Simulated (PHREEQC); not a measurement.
PHREEQC input (ion-association model, wateq4f.dat):

```
SOLUTION 1
  temp 25
  units mol/kgw
  pH 7 charge
  F 0.1084
  N(-3) 0.0518
  Si 0.0024
  B 0.00011
  S(6) 0.0014
END
```

Output:

```
Initial solution 1.

-----------------------------Solution composition------------------------------

	Elements           Molality       Moles

	B                 1.100e-04   1.100e-04
	F                 1.084e-01   1.084e-01
	N(-3)             5.180e-02   5.180e-02
	S(6)              1.400e-03   1.400e-03
	Si                2.400e-03   2.400e-03

----------------------------Description of solution----------------------------

                                       pH  =   3.115      Charge balance
                                       pe  =   4.000
                        Activity of water  =   0.998
                 Ionic strength (mol/kgw)  =   5.584e-02
                       Mass of water (kg)  =   1.000e+00
                 Total alkalinity (eq/kg)  =  -5.940e-02
                       Temperature (°C)  =  25.00
                  Electrical balance (eq)  =  -9.969e-13
 Percent error, 100*(Cat-|An|)/(Cat+|An|)  =  -0.00
                               Iterations  =  14
                                  Total H  = 1.112691e+02
                                  Total O  = 5.551182e+01

----------------------------Distribution of species----------------------------

                                               Log       Log       Log    mole V
   Species          Molality    Activity  Molality  Activity     Gamma  cm³/mol

   H+              9.042e-04   7.679e-04    -3.044    -3.115    -0.071      0.00
   OH-             1.618e-11   1.300e-11   -10.791   -10.886    -0.095     (0)
   H2O             5.551e+01   9.976e-01     1.744    -0.001     0.000     18.07
B             1.100e-04
   BF4-            1.089e-04   8.629e-05    -3.963    -4.064    -0.101     (0)
   BF3OH-          1.093e-06   8.666e-07    -5.961    -6.062    -0.101     (0)
   BF2(OH)2-       4.080e-08   3.234e-08    -7.389    -7.490    -0.101     (0)
   H3BO3           9.642e-10   9.767e-10    -9.016    -9.010     0.006     (0)
   BF(OH)3-        1.558e-11   1.235e-11   -10.808   -10.908    -0.101     (0)
   H2BO3-          9.234e-16   7.319e-16   -15.035   -15.136    -0.101     (0)
F             1.084e-01
   F-              3.950e-02   3.175e-02    -1.403    -1.498    -0.095     (0)
   HF              3.610e-02   3.657e-02    -1.442    -1.437     0.006     (0)
   HF2-            5.542e-03   4.455e-03    -2.256    -2.351    -0.095     (0)
   H2F2            3.440e-03   3.485e-03    -2.463    -2.458     0.006     (0)
   SiF6-2          2.400e-03   1.079e-03    -2.620    -2.967    -0.347     (0)
   BF4-            1.089e-04   8.629e-05    -3.963    -4.064    -0.101     (0)
   BF3OH-          1.093e-06   8.666e-07    -5.961    -6.062    -0.101     (0)
   BF2(OH)2-       4.080e-08   3.234e-08    -7.389    -7.490    -0.101     (0)
   BF(OH)3-        1.558e-11   1.235e-11   -10.808   -10.908    -0.101     (0)
H(0)          8.243e-18
   H2              4.122e-18   4.175e-18   -17.385   -17.379     0.006     (0)
N(-3)         5.180e-02
   NH4+            5.149e-02   4.196e-02    -1.288    -1.377    -0.089     (0)
   NH4SO4-         3.093e-04   2.532e-04    -3.510    -3.596    -0.087     (0)
   NH3             3.113e-08   3.113e-08    -7.507    -7.507     0.000     (0)
O(0)          0.000e+00
   O2              0.000e+00   0.000e+00   -57.629   -57.623     0.006     (0)
S(6)          1.400e-03
   SO4-2           1.048e-03   4.685e-04    -2.980    -3.329    -0.350     (0)
   NH4SO4-         3.093e-04   2.532e-04    -3.510    -3.596    -0.087     (0)
   HSO4-           4.297e-05   3.498e-05    -4.367    -4.456    -0.089     (0)
Si            2.400e-03
   SiF6-2          2.400e-03   1.079e-03    -2.620    -2.967    -0.347     (0)
   H4SiO4          1.955e-12   1.981e-12   -11.709   -11.703     0.006     (0)
   H3SiO4-         4.700e-19   3.803e-19   -18.328   -18.420    -0.092     (0)
   H2SiO4-2        7.365e-29   3.369e-29   -28.133   -28.473    -0.340     (0)

------------------------------Saturation indices-------------------------------

  Phase               SI** log IAP   log K(298 K,   1 atm)

  Chalcedony       -8.15    -11.70   -3.55  SiO2
  Cristobalite     -8.11    -11.70   -3.59  SiO2
  H2(g)           -14.23    -17.38   -3.15  H2
  H2O(g)           -1.51     -0.00    1.51  H2O
  NH3(g)           -9.28     -7.51    1.77  NH3
  O2(g)           -54.73    -57.62   -2.89  O2
  Quartz           -7.72    -11.70   -3.98  SiO2
  Silicagel        -8.68    -11.70   -3.02  SiO2
  SiO2(a)          -8.99    -11.70   -2.71  SiO2

**For a gas, SI = log10(fugacity). Fugacity = pressure * phi / 1 atm.
  For ideal gases, phi = 1.
```

This is a speciation only: nothing precipitates in the calculation. wateq4f.dat counts part of the HF as a dimer, H2F2, which phreeqc.dat doesn't know; its constant is uncertain. SiF6-2 is the database's only silicon fluoride. Real BF4- forms and hydrolyses slowly; the run takes it at equilibrium. Rows of some solids may be left out of the saturation table. The pe isn't typed and stays at its default of 4, so the indices of metals, sulfur and redox gases mean little.
